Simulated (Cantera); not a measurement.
Cantera run:

```python
import numpy as np
import cantera as ct

gas_names = """
    H HO2 H2 H2O H2O2 O OH O2 O3 Si SiH SiH2 SiH3 SiH4 SiO SiO2 Si2 Si3
""".split()
cond_names = """
    H2O(s) H2O(L) Si(cr) Si(L) SiO2(Lqz) SiO2(hqz) SiO2(L)
""".split()


# ... load() reads the species with a 1 bar reference pressure and builds the phases ...
atoms = {
    'Si': {'Si': 1},
    'H2O': {'H': 2, 'O': 1},
    'H2': {'H': 2},
}
top_T = {}  # K; cautious upper limits of use, not melting points


# ... equilibrate(T, P, feed) seeds the gas with the atoms and calls Mixture.equilibrate('TP', solver="vcs", rtol=1e-11, max_steps=5000) ...
results = []
P = 780  # Pa
for T in [1425, 1475, 1525, 1575, 1625, 1675, 1725, 1775, 1825, 1875, 1925]:
    for m in [0.34, 0.41, 0.5, 0.6, 0.73, 0.88, 1.1, 1.3, 1.5, 1.9, 2.3, 2.7]:
        feed = {'Si': 1, 'H2O': m, 'H2': 670}  # mol
        mix = equilibrate(T, P, feed)
        results.append((T, P, feed, dict(zip(mix.species_names, mix.species_moles))))

for T, P, feed, n in results:
    print(f"{T:7g} {feed['H2O']:10.4g}  " + (" + ".join(c for c in cond_names if n.get(c, 0) > 1e-12) or "gas only"))
```

It prints:

```
   1425       0.34  Si(cr)
   1425       0.41  Si(cr)
   1425        0.5  Si(cr)
   1425        0.6  Si(cr)
   1425       0.73  Si(cr)
   1425       0.88  Si(cr)
   1425        1.1  SiO2(hqz)
   1425        1.3  SiO2(hqz)
   1425        1.5  SiO2(hqz)
   1425        1.9  SiO2(hqz)
   1425        2.3  SiO2(hqz)
   1425        2.7  SiO2(hqz)
   1475       0.34  Si(cr)
   1475       0.41  Si(cr)
   1475        0.5  Si(cr)
   1475        0.6  Si(cr)
   1475       0.73  Si(cr)
   1475       0.88  Si(cr)
   1475        1.1  SiO2(hqz)
   1475        1.3  SiO2(hqz)
   1475        1.5  SiO2(hqz)
   1475        1.9  SiO2(hqz)
   1475        2.3  SiO2(hqz)
   1475        2.7  SiO2(hqz)
   1525       0.34  Si(cr)
   1525       0.41  Si(cr)
   1525        0.5  Si(cr)
   1525        0.6  Si(cr)
   1525       0.73  Si(cr)
   1525       0.88  Si(cr)
   1525        1.1  gas only
   1525        1.3  SiO2(hqz)
   1525        1.5  SiO2(hqz)
   1525        1.9  SiO2(hqz)
   1525        2.3  SiO2(hqz)
   1525        2.7  SiO2(hqz)
   1575       0.34  Si(cr)
   1575       0.41  Si(cr)
   1575        0.5  Si(cr)
   1575        0.6  Si(cr)
   1575       0.73  Si(cr)
   1575       0.88  Si(cr)
   1575        1.1  gas only
   1575        1.3  gas only
   1575        1.5  gas only
   1575        1.9  SiO2(hqz)
   1575        2.3  SiO2(hqz)
   1575        2.7  SiO2(hqz)
   1625       0.34  Si(cr)
   1625       0.41  Si(cr)
   1625        0.5  Si(cr)
   1625        0.6  Si(cr)
   1625       0.73  Si(cr)
   1625       0.88  Si(cr)
   1625        1.1  gas only
   1625        1.3  gas only
   1625        1.5  gas only
   1625        1.9  gas only
   1625        2.3  gas only
   1625        2.7  gas only
   1675       0.34  Si(cr)
   1675       0.41  Si(cr)
   1675        0.5  Si(cr)
   1675        0.6  Si(cr)
   1675       0.73  Si(cr)
   1675       0.88  Si(cr)
   1675        1.1  gas only
   1675        1.3  gas only
   1675        1.5  gas only
   1675        1.9  gas only
   1675        2.3  gas only
   1675        2.7  gas only
   1725       0.34  Si(L)
   1725       0.41  Si(L)
   1725        0.5  Si(L)
   1725        0.6  Si(L)
   1725       0.73  Si(L)
   1725       0.88  Si(L)
   1725        1.1  gas only
   1725        1.3  gas only
   1725        1.5  gas only
   1725        1.9  gas only
   1725        2.3  gas only
   1725        2.7  gas only
   1775       0.34  Si(L)
   1775       0.41  Si(L)
   1775        0.5  Si(L)
   1775        0.6  Si(L)
   1775       0.73  Si(L)
   1775       0.88  gas only
   1775        1.1  gas only
   1775        1.3  gas only
   1775        1.5  gas only
   1775        1.9  gas only
   1775        2.3  gas only
   1775        2.7  gas only
   1825       0.34  Si(L)
   1825       0.41  Si(L)
   1825        0.5  Si(L)
   1825        0.6  gas only
   1825       0.73  gas only
   1825       0.88  gas only
   1825        1.1  gas only
   1825        1.3  gas only
   1825        1.5  gas only
   1825        1.9  gas only
   1825        2.3  gas only
   1825        2.7  gas only
   1875       0.34  gas only
   1875       0.41  gas only
   1875        0.5  gas only
   1875        0.6  gas only
   1875       0.73  gas only
   1875       0.88  gas only
   1875        1.1  gas only
   1875        1.3  gas only
   1875        1.5  gas only
   1875        1.9  gas only
   1875        2.3  gas only
   1875        2.7  gas only
   1925       0.34  gas only
   1925       0.41  gas only
   1925        0.5  gas only
   1925        0.6  gas only
   1925       0.73  gas only
   1925       0.88  gas only
   1925        1.1  gas only
   1925        1.3  gas only
   1925        1.5  gas only
   1925        1.9  gas only
   1925        2.3  gas only
   1925        2.7  gas only
```

Equilibrium computed with Cantera from the NASA thermochemical tables; the gas is ideal and each condensed phase is pure. The tables hold silica as quartz up to 1696 K and as liquid above; real silica turns to tridymite and cristobalite and melts near 1996 K.
